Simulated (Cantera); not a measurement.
A perfectly stirred reactor is fed with 0.822 % C2H6, 3.54 % O2, 95.6 % N2, equivalence ratio 0.81, at 85000 Pa; it is held at 975 K, and followed from long to short residence time.

Computed with Cantera and GRI-Mech 3.0 (53 species, 325 reactions). The temperature is held fixed by assumption; the heat of reaction is taken as removed at once.

x: mole fraction; the columns are a selection and need not sum to one.

```json
[
 {"τ (s)": "1.9", "x C2H6": "0.000181", "x O2": "0.0121", "x HO2": "1.23e-5", "x NO": "3.16e-11", "x CH3": "4.49e-7", "x H": "3.75e-7"},
 {"τ (s)": "0.88", "x C2H6": "0.000400", "x O2": "0.0159", "x HO2": "1.95e-5", "x NO": "6.55e-12", "x CH3": "4.81e-7", "x H": "3.46e-7"},
 {"τ (s)": "0.42", "x C2H6": "0.000843", "x O2": "0.0206", "x HO2": "2.90e-5", "x NO": "1.21e-12", "x CH3": "4.45e-7", "x H": "2.74e-7"},
 {"τ (s)": "0.20", "x C2H6": "0.00214", "x O2": "0.0275", "x HO2": "3.78e-5", "x NO": "<1e-12", "x CH3": "2.71e-7", "x H": "1.40e-7"},
 {"τ (s)": "0.093", "x C2H6": "0.00822", "x O2": "0.0354", "x HO2": "4.44e-7", "x NO": "<1e-12", "x CH3": "8.41e-9", "x H": "2.16e-11"},
 {"τ (s)": "0.044", "x C2H6": "0.00822", "x O2": "0.0354", "x HO2": "___", "x NO": "<1e-12", "x CH3": "9.73e-9", "x H": "1.24e-11"},
 {"τ (s)": "0.021", "x C2H6": "0.00822", "x O2": "0.0354", "x HO2": "9.84e-8", "x NO": "<1e-12", "x CH3": "1.02e-8", "x H": "7.67e-12"},
 {"τ (s)": "0.0099", "x C2H6": "0.00822", "x O2": "0.0354", "x HO2": "4.17e-8", "x NO": "<1e-12", "x CH3": "9.58e-9", "x H": "5.01e-12"},
 {"τ (s)": "0.0047", "x C2H6": "0.00822", "x O2": "0.0354", "x HO2": "1.62e-8", "x NO": "<1e-12", "x CH3": "8.04e-9", "x H": "3.38e-12"},
 {"τ (s)": "0.0022", "x C2H6": "0.00822", "x O2": "0.0354", "x HO2": "___", "x NO": "<1e-12", "x CH3": "___", "x H": "2.19e-12"}
]
```

What belongs in the gaps?


- 0.044, x HO2: 2.14e-7
- 0.0022, x HO2: 5.41e-9
- 0.0022, x CH3: 5.84e-9
